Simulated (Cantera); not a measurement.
Input: 1 mol c-C₄F₈, 0.1 mol CH₄, 0.15 mol F₂, equilibrated at 3223.15 K and 17.0 mbar.

Equilibrium computed with Cantera from the NASA thermochemical tables; the gas is ideal and each condensed phase is pure. The feed counts by its element totals alone. Rates play no part.

| species | before | after |
|---|---|---|
| F | 0.717 | 0.753 |
| CF | 0.103 | 0.107 |
| C₃ | 0.0895 | 0.0864 |
| HF | 0.0402 | 0.00529 |
| CF₂ | 0.0154 | 0.0168 |
| C₂ | 0.0117 | 0.0114 |
| C | 0.0175 | 0.0172 |
| C₂H | 4.61e-5 | 5.64e-6 |
| H | 0.00266 | 0.000334 |
| CF₃ | 1.02e-5 | 1.17e-5 |
| C₂F₂ | 1.27e-5 | 1.36e-5 |
| C₅ | 0.00203 | 0.00191 |
| C₄ | 0.000446 | 0.000426 |
Gas species are given as mole fractions.

### Question
What was changed between the two runs?
A. CH₄ from 0.1 to 0.013 mol
B. temperature from 3223.15 K to 2198.15 K
C. temperature from 3223.15 K to 2223.15 K
D. temperature from 3223.15 K to 1748 K

### Answer
A, CH₄ from 0.1 to 0.013 mol
